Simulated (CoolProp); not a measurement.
A single-stage vapour-compression cycle with the fluid: evaporating at 274.15 K (dew point), condensing at 324.15 K (bubble point), superheat 10 K, subcooling 8 K, compressor efficiency 0.6, no pressure losses. The same conditions are run with several fluids, on thermodynamics alone (safety and materials aside).

Model: reference Helmholtz-energy equation of state of each fluid (hydrogen sulfide: Lemmon 2006; isopentane: Lemmon 2006; R123: Younglove 1994; C3F8 (R218): Lemmon 2006; n-butane: Bücker 2006; the fluoroketone C6F12O (FK-5-1-12): McLinden 2015), in CoolProp.

```tsv
fluid	cooling COP	pressure ratio	discharge temperature (K)	refrigerating effect (kJ/kg)	volumetric capacity (kJ/m³)
hydrogen sulfide	2.58	3.41	(withheld)	380	6490
isopentane	2.86	5.87	344.9	284	(withheld)
R123	2.90	6.41	(withheld)	145	326
C3F8 (R218)	(withheld)	3.87	329.3	49.3	1910
n-butane	2.83	4.75	(withheld)	299	(withheld)
the fluoroketone C6F12O (FK-5-1-12)	2.51	(withheld)	324.1	63.5	113
```

Question: Some entries are withheld; supply them.

Answer: 
- hydrogen sulfide, discharge temperature (K): 435.4
- isopentane, volumetric capacity (kJ/m³): 318
- R123, discharge temperature (K): 359.1
- C3F8 (R218), cooling COP: 2.15
- n-butane, discharge temperature (K): 349.5
- n-butane, volumetric capacity (kJ/m³): 819
- the fluoroketone C6F12O (FK-5-1-12), pressure ratio: 8.25

The compression ends wet for: the fluoroketone C6F12O (FK-5-1-12).
